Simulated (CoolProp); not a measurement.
The fluid at 298.15 K and 1.05 MPa expands adiabatically to 0.343 MPa with isentropic efficiency 0.7. The same conditions are run with several fluids, on thermodynamics alone (safety and materials aside).

Values from CoolProp's reference Helmholtz-energy equation of state of each fluid (CH2F2 (R32): Tillner-Roth 1997; nitrous oxide: Lemmon 2006; C2F6 (R116): Lemmon 2006; CHF3 (R23): Penoncello 2003; ethane: Bücker 2006).

| fluid | work (kJ/kg) | final temperature (K) | final phase | final density (kg/m³) |
|---|---|---|---|---|
| CH2F2 (R32) | ? | 248.8 | two-phase, vapour fraction 0.998 | ? |
| nitrous oxide | 36.9 | ? | gas | 7.57 |
| C2F6 (R116) | 12.3 | 275.6 | gas | 21.7 |
| CHF3 (R23) | ? | ? | gas | 11.8 |
| ethane | 54.7 | ? | gas | ? |

Task: What belongs in the gaps?

Result: 
- CH2F2 (R32), work (kJ/kg): 29.3
- CH2F2 (R32), final density (kg/m³): 9.51
- nitrous oxide, final temperature (K): 248.1
- CHF3 (R23), work (kJ/kg): 23.4
- CHF3 (R23), final temperature (K): 256.8
- ethane, final temperature (K): 257.8
- ethane, final density (kg/m³): 5.02
